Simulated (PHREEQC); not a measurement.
A PHREEQC input (ion-association model, wateq4f.dat):

```
SOLUTION 1
  temp 38
  units mg/kgw
  pH 7.57
  pe -1.1
  Na 153
  K 17.4
  Ca 170
  Mg 59.5
  Cl 127
  S(6) 443 as SO4
  Alkalinity 429 as HCO3
  Li 0.0485
  Br 4.4
END
USE solution 1
EQUILIBRIUM_PHASES 1
  CO2(g) 3.4 10
END
```

The run finishes without an error or a warning.

Its last state differs from that of the intended input:

```csv
quantity,as run,intended
pH,3.20,8.89
ionic strength (mol/kgw),0.0263,0.0240
HCO3- (mol/kgw),0.00760,0.00446
Ca+2 (mol/kgw),0.00334,0.00285
CaCO3 (mol/kgw),2.49e-9,0.000638
CO3-2 (mol/kgw),1.10e-9,0.000316
SI of Gypsum (CaSO4:2H2O),-1.08,-0.94
SI of Brucite (Mg(OH)2),-12.78,-1.25
```

One thing in the input isn't as intended. What explains the difference?

One answer among several that fit: The fault: the CO2 pressure typed with the wrong sign of its logarithm. The line should read `CO2(g) -3.4` where the input has `CO2(g) 3.4`.
